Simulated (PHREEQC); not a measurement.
Part of a PHREEQC output (ion-association model, wateq4f.dat) (species under 1e-09 mol/kgw left out):

```
Initial solution 1.

-----------------------------Solution composition------------------------------

	Elements           Molality       Moles

	Cl                1.400e-03   1.400e-03
	N(5)              4.010e-02   4.010e-02
	Na                3.700e-02   3.700e-02
	Pb                7.000e-04   7.000e-04

----------------------------Description of solution----------------------------

                                       pH  =   2.574      Charge balance
                                       pe  =   4.000
                        Activity of water  =   0.999
                 Ionic strength (mol/kgw)  =   4.187e-02
                       Mass of water (kg)  =   1.000e+00
                 Total alkalinity (eq/kg)  =  -3.100e-03
                       Temperature (°C)  =  25.00
                  Electrical balance (eq)  =   2.262e-11
 Percent error, 100*(Cat-|An|)/(Cat+|An|)  =   0.00
                               Iterations  =   7
                                  Total H  = 1.110155e+02
                                  Total O  = 5.562652e+01

----------------------------Distribution of species----------------------------

                                               Log       Log       Log    mole V
   Species          Molality    Activity  Molality  Activity     Gamma  cm³/mol

   H+              3.100e-03   2.669e-03    -2.509    -2.574    -0.065      0.00
   H2O             5.551e+01   9.986e-01     1.744    -0.001     0.000     18.07
Cl            1.400e-03
   Cl-             1.386e-03   1.143e-03    -2.858    -2.942    -0.084     (0)
   PbCl+           1.403e-05   1.166e-05    -4.853    -4.933    -0.080     (0)
   PbCl2           2.091e-08   2.112e-08    -7.680    -7.675     0.004     (0)
N(5)          4.010e-02
   NO3-            3.995e-02   3.271e-02    -1.398    -1.485    -0.087     (0)
   PbNO3+          1.492e-04   1.240e-04    -3.826    -3.906    -0.080     (0)
Na            3.700e-02
   Na+             3.700e-02   3.084e-02    -1.432    -1.511    -0.079     (0)
Pb            7.000e-04
   Pb+2            5.368e-04   2.564e-04    -3.270    -3.591    -0.321     (0)
   PbNO3+          1.492e-04   1.240e-04    -3.826    -3.906    -0.080     (0)
   PbCl+           1.403e-05   1.166e-05    -4.853    -4.933    -0.080     (0)
   PbCl2           2.091e-08   2.112e-08    -7.680    -7.675     0.004     (0)
   PbOH+           2.250e-09   1.870e-09    -8.648    -8.728    -0.080     (0)

------------------------------Saturation indices-------------------------------

  Phase               SI** log IAP   log K(298 K,   1 atm)

  Cotunnite        -4.71     -9.48   -4.77  PbCl2
  H2(g)           -13.15    -16.30   -3.15  H2
  H2O(g)           -1.51     -0.00    1.51  H2O
  Halite           -6.04     -4.45    1.58  NaCl
  Litharge        -11.16      1.56   12.72  PbO
  Massicot        -11.35      1.56   12.91  PbO
  Minium          -55.88     17.81   73.69  Pb3O4
  O2(g)           -56.89    -59.79   -2.89  O2
  Pb(OH)2          -6.60      1.55    8.15  Pb(OH)2
  Pb2O(OH)2       -23.09      3.11   26.20  PbO:Pb(OH)2
  Pb2O3           -44.78     16.26   61.04  Pb2O3
  PbMetal         -15.86    -11.59    4.27  Pb
  PbO:0.3H2O      -11.42      1.56   12.98  PbO:0.33H2O
  Plattnerite     -34.60     14.70   49.30  PbO2

**For a gas, SI = log10(fugacity). Fugacity = pressure * phi / 1 atm.
  For ideal gases, phi = 1.
```

What share of the Cl does its main species hold, and what mean charge does dissolved Cl carry?

Cl- holds 99 % of the Cl; over all its species the charge per Cl is -0.98.

No solid was allowed to form. Rows of some solids may be left out of the saturation table. The pe isn't typed and stays at its default of 4, so the indices of metals, sulfur and redox gases mean little.
